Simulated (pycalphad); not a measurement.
Source of the numbers: pycalphad with the COST 507 light-alloy database (1999); pressure 1 atm. The database dates from 1999; later assessments differ in places, in temperatures and in the compounds included. Not assessed as a whole: an extrapolation from subsystems, which can miss ternary compounds. Phase fractions are per mole of atoms. Kinetics are ignored, which matters at the lower temperatures.

Task: Give the equilibrium state of Ti-0.494Si-10.05Mn (wt.%) at 227 °C.

Result: 
```
T = 500.00 K, P = 101325 Pa, N = 1 mol of atoms
G = -19749 J/mol, H = 2715 J/mol, S = 44.93 J/(mol K)  (SER reference)
chemical potentials (J/mol): Ti -16852, Si -208986, Mn -31143
phase             fraction      x(Ti)      x(Si)      x(Mn)
HCP_A3              0.7967     0.9976     0.0023    0.00011
ALPHA_TIMN          0.1766     0.5000       none     0.5000
SITI3               0.0267     0.7500     0.2500       none
```

Task: Give the equilibrium state of Ti-0.494Si-10.05Mn (wt.%) at 1427 °C.

Result: BCC_A2, fraction 0.795, with 0.28 Si, 8.4 Mn wt.%; LIQUID, fraction 0.205, with 1.3 Si, 16.5 Mn wt.%.

Database names, with the compositions (at.%) that they take in these runs: SITI3: Ti 75 Si 25; ALPHA_TIMN: Ti 50 Mn 50. BCC_A2 is bcc; HCP_A3 is hcp. An entry "none" or "no" means that the model of the phase leaves that element out.
